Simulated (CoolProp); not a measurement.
The fluid at 298.15 K and 1.15 MPa flows at 1.9 m/s in a round tube of 6 mm bore and 15 µm roughness, fully developed (64/Re and Nu = 3.66 if laminar; Colebrook and Gnielinski if turbulent). The same conditions are run with several fluids, on thermodynamics alone (safety and materials aside).

The numbers come from the reference Helmholtz-energy equation of state of each fluid (sulfur hexafluoride: Guder 2009; R13: Platzer 1990; ethane: Bücker 2006; dry air: Lemmon 2000; CHF3 (R23): Penoncello 2003) in CoolProp. The equations of Platzer and Polt are older, rougher fits. Blends and air are pseudo-pure fits.

### Question
Rank sulfur hexafluoride, R13, ethane, dry air, CHF3 (R23) by Reynolds number, highest first.

### Answer
sulfur hexafluoride (57800), R13 (42600), CHF3 (R23) (27100), ethane (18100), dry air (8260)

```tsv
fluid	Darcy friction factor	pressure drop (Pa/m)	heat-transfer coefficient (W/(m² K))	mass flow (kg/h)
sulfur hexafluoride	0.0273	649	407	15.3
R13	0.0280	460	284	10.6
ethane	0.0311	144	226	2.97
dry air	0.0358	145	124	2.61
CHF3 (R23)	0.0294	317	221	6.92
```

Transport values come from each fluid's own correlations; those of R13 are estimates that may be off by 10 % or more.
